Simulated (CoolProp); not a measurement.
CHF3 (R23) at 298.15 K and 3.63 MPa flows at 0.13 m/s in a round tube of 12.7 mm bore and 15 µm roughness, fully developed (64/Re and Nu = 3.66 if laminar; Colebrook and Gnielinski if turbulent). Each further row changes one setting.

Values from CoolProp's reference Helmholtz-energy equation of state, Penoncello 2003.

```csv
case,Reynolds number,Darcy friction factor,pressure drop (Pa/m),heat-transfer coefficient (W/(m² K)),mass flow (kg/h)
as stated,[?],[?],3.17,102,9.52
velocity 0.26 m/s,31100,0.0262,[?],188,19.0
diameter 25.4 mm,31100,0.0248,1.33,[?],[?]
```

Complete the blanks.


- as stated, Reynolds number: 15600
- as stated, Darcy friction factor: 0.0297
- velocity 0.26 m/s, pressure drop (Pa/m): 11.2
- diameter 25.4 mm, heat-transfer coefficient (W/(m² K)): 89.3
- diameter 25.4 mm, mass flow (kg/h): 38.1

Viscosity comes from a separate model (Shan 2000). Thermal conductivity comes from a separate model (Shan 2000).
